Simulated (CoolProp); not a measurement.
A single-stage vapour-compression cycle with the fluid: evaporating at 208.15 K (dew point), condensing at 265.15 K (bubble point), superheat 8 K, subcooling 8 K, compressor efficiency 0.9, no pressure losses. The same conditions are run with several fluids, on thermodynamics alone (safety and materials aside).

Values from CoolProp's reference Helmholtz-energy equation of state of each fluid (R143a: Lemmon and Jacobsen 2000; hydrogen sulfide: Lemmon 2006; CH2F2 (R32): Tillner-Roth 1997; nitrous oxide: Lemmon 2006; R1234yf: Lemmon 2022; R1123: Akasaka 2020).

**Question.** Rank R143a, hydrogen sulfide, CH2F2 (R32), nitrous oxide, R1234yf, R1123 by cooling COP, highest first.

**Answer.** R1234yf (2.73), R143a (2.71), R1123 (2.65), CH2F2 (R32) (2.58), hydrogen sulfide (2.56), nitrous oxide (2.45)

```csv
fluid,pressure ratio,discharge temperature (K),refrigerating effect (kJ/kg),volumetric capacity (kJ/m³)
R143a,11.9,301.8,179,343
hydrogen sulfide,10.2,399.5,461,706
CH2F2 (R32),12.8,372.8,323,467
nitrous oxide,7.34,353.7,262,2340
R1234yf,15.5,287.8,146,144
R1123,10.3,307.9,169,658
```
